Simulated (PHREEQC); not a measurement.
PHREEQC input (ion-association model, wateq4f.dat):

```
SOLUTION_SPECIES
  PO4-3 + 3H+ = H3PO4  # constants of phreeqc.dat
    -log_k 21.721
    -delta_h -10.1 kJ
SOLUTION 1
  temp 25
  units mol/kgw
  pH 7 charge
  P 0.01107
  Na 0.011
  K 0.00014
END
```

Output:

```
Initial solution 1.

-----------------------------Solution composition------------------------------

	Elements           Molality       Moles

	K                 1.400e-04   1.400e-04
	Na                1.100e-02   1.100e-02
	P                 1.107e-02   1.107e-02

----------------------------Description of solution----------------------------

                                       pH  =   5.002      Charge balance
                                       pe  =   4.000
                        Activity of water  =   1.000
                 Ionic strength (mol/kgw)  =   1.124e-02
                       Mass of water (kg)  =   1.000e+00
                 Total alkalinity (eq/kg)  =   7.000e-05
                       Temperature (°C)  =  25.00
                  Electrical balance (eq)  =  -2.256e-12
 Percent error, 100*(Cat-|An|)/(Cat+|An|)  =  -0.00
                               Iterations  =   9
                                  Total H  = 1.110345e+02
                                  Total O  = 5.555050e+01

----------------------------Distribution of species----------------------------

                                               Log       Log       Log    mole V
   Species          Molality    Activity  Molality  Activity     Gamma  cm³/mol

   H+              1.095e-05   9.958e-06    -4.961    -5.002    -0.041      0.00
   OH-             1.123e-09   1.005e-09    -8.950    -8.998    -0.048     (0)
   H2O             5.551e+01   9.996e-01     1.744    -0.000     0.000     18.07
H(0)          1.400e-21
   H2              7.002e-22   7.021e-22   -21.155   -21.154     0.001     (0)
K             1.400e-04
   K+              1.400e-04   1.253e-04    -3.854    -3.902    -0.048     (0)
   KHPO4-          1.670e-08   1.504e-08    -7.777    -7.823    -0.046     (0)
Na            1.100e-02
   Na+             1.100e-02   9.879e-03    -1.959    -2.005    -0.047     (0)
   NaHPO4-         1.316e-06   1.185e-06    -5.881    -5.926    -0.046     (0)
O(0)          0.000e+00
   O2              0.000e+00   0.000e+00   -50.074   -50.073     0.001     (0)
P             1.107e-02
   H2PO4-          1.096e-02   9.870e-03    -1.960    -2.006    -0.046     (0)
   HPO4-2          9.405e-05   6.153e-05    -4.027    -4.211    -0.184     (0)
   H3PO4           1.443e-05   1.447e-05    -4.841    -4.840     0.001     (0)
   NaHPO4-         1.316e-06   1.185e-06    -5.881    -5.926    -0.046     (0)
   KHPO4-          1.670e-08   1.504e-08    -7.777    -7.823    -0.046     (0)
   PO4-3           7.235e-12   2.786e-12   -11.141   -11.555    -0.415     (0)

------------------------------Saturation indices-------------------------------

  Phase               SI** log IAP   log K(298 K,   1 atm)

  H2(g)           -18.00    -21.15   -3.15  H2
  H2O(g)           -1.51     -0.00    1.51  H2O
  O2(g)           -47.18    -50.07   -2.89  O2

**For a gas, SI = log10(fugacity). Fugacity = pressure * phi / 1 atm.
  For ideal gases, phi = 1.
```

Precipitation was switched off in this run. Complexes and solids missing from the database can't appear. H3PO4, which wateq4f.dat lacks, is added to it with the constant of phreeqc.dat. Rows of some solids may be left out of the saturation table. The pe isn't typed and stays at its default of 4, so the indices of metals, sulfur and redox gases mean little.
